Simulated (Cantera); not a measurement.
Feed: 1 mol CHF₃, 0.1 mol H₂, held at 1675 °C and 10.0 mbar.

These are equilibrium values from Cantera (NASA tables, ideal gas, pure condensed phases), not measurements of a reactor. Candidate condensed phases: C, C₆H₆, C₇H₈, C₈H₁₈; 95 gas species. Gases not in the tables: C₂F₆ and larger saturated fluorocarbons. The numbers say what is thermodynamically allowed, not how fast it happens.

Base state: HF 0.706, CF₄ 0.242, CF₂ 0.0352, F 0.0151, CF₃ 0.00221, CF 5.37e-5 (mole fractions); condensed: C(graphite).

Problem. What changes in the equilibrium state with this change: CHF₃ replaced by CF₄?

Solution. 
```tsv
species	before	after
CF₄	0.242	0.747
HF	0.706	0.166
CF₂	0.0352	0.0619
F	0.0151	0.0200
CF₃	0.00221	0.00514
CF	5.37e-5	7.12e-5
C(graphite), mol	0.525	0.0170
```

Problem. What changes in the equilibrium state with this change: CHF₃ replaced by CCl₄?

Solution. 
| species | before | after |
|---|---|---|
| Cl | 0 | 0.925 |
| HCl | 0 | 0.0512 |
| Cl₂ | 0 | 0.0236 |
| HF | 0.706 | 0 |
| CF₄ | 0.242 | 0 |
| CF₂ | 0.0352 | 0 |
| F | 0.0151 | 0 |
| CF₃ | 0.00221 | 0 |
| CF | 5.37e-5 | 0 |
| C₂Cl₂ | 0 | 1.10e-5 |
| C(graphite), mol | 0.525 | 1.000 |

Problem. What changes in the equilibrium state with this change: H₂ from 0.1 to 0.6 mol?

Solution. 
```json
[
 {"species": "HF", "before": "0.706", "after": "0.900"},
 {"species": "CF₄", "before": "0.242", "after": "0.0690"},
 {"species": "CF₂", "before": "0.0352", "after": "0.0188"},
 {"species": "F", "before": "0.0151", "after": "0.0110"},
 {"species": "CF₃", "before": "0.00221", "after": "0.000862"},
 {"species": "CF", "before": "5.37e-5", "after": "3.92e-5"},
 {"species": "C(graphite), mol", "before": "0.525", "after": "0.783"}
]
```
